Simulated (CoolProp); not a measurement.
A simple Rankine cycle with 1-butene: condensing at 318.15 K, boiler at 1.6 MPa, turbine inlet 517.6 K, turbine efficiency 0.85, pump efficiency 0.7, no recuperator. Each further row changes one setting.

Values from CoolProp's reference Helmholtz-energy equation of state, Lemmon 2005. It is a short technical equation, of lower accuracy than the large ones.

| case | thermal efficiency (%) | net work (kJ/kg) | heat in (kJ/kg) | turbine exit temperature (K) | volume ratio over the turbine |
|---|---|---|---|---|---|
| as stated | 8.7 | 64.0 | 732 | 483.3 | 2.99 |
| condensing temperature 310.15 K | 10.2 | 76.4 | 751 | 477.1 | 3.68 |
| boiler pressure 1.12 MPa | 6.1 | 45.0 | 739 | 494.7 | 2.10 |
| turbine efficiency 0.75 | 7.7 | 56.1 | 732 | 486.8 | 3.01 |
